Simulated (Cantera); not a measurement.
A closed system holds: 1 mol HMDSO, 1.3 mol H2O, a varied amount of N2, at 0.530 bar.

Equilibrium computed with Cantera from the NASA thermochemical tables; the gas is ideal and each condensed phase is pure. Candidate condensed phases: C, C6H6, C7H8, C8H18, H2O, Si, SiC, SiO2, Si2N2O, Si3N4; 151 gas species. The feed counts by its element totals alone. N2 is the only nitrogen source here; it is nearly inert below about 1500 K, so the nitride shown seldom forms there in practice. Mutual solubility and eutectic melting of coexisting phases are not modelled. The tables hold silica as quartz up to 1696 K and as liquid above; real silica turns to tridymite and cristobalite and melts near 1996 K. Gases not in the tables: Si(OH)4. The numbers say what is thermodynamically allowed, not how fast it happens.

Stable condensed phases, one row left out:

```
T in K \ n(N2) in mol
         2.6 3.5 4.8 6.5 8.8  12  16  22  29  39  53  72  97
   1850    A   A   A   A   A   A   A   A   A   A   A   A   A
   1650    B   B   B   B   B   B   B   B   B   B   B   B   B
   1550    B   B   B   B   B   B   B   B   B   B   B   B   B
   1450    B   B   B   B   B   B   B   B   B   B   B   B   B
   1350    C   C   B   B   B   B   B   B   B   B   B   B   B
   1250    C   C   C   C   C   C   C   C   B   B   B   B   B
   1150    C   C   C   C   C   C   C   C   C   C   C   C   C
   1050    C   C   C   C   C   C   C   C   C   C   C   C   C
    950    C   C   C   C   C   C   C   C   C   C   C   C   C
```

A: C + SiC; B: C + Si2N2O; C: C + SiO2 + Si2N2O.

### Question
Give the row for 1750 K.

### Answer
2.6: C + SiC + Si2N2O; 3.5: C + SiC + Si2N2O; 4.8: C + SiC + Si2N2O; 6.5: C + Si2N2O; 8.8: C + Si2N2O; 12: C + Si2N2O; 16: C + Si2N2O; 22: C + Si2N2O; 29: C + Si2N2O; 39: C + SiC + Si2N2O; 53: C + SiC + Si2N2O; 72: C + SiC + Si2N2O; 97: C + SiC.
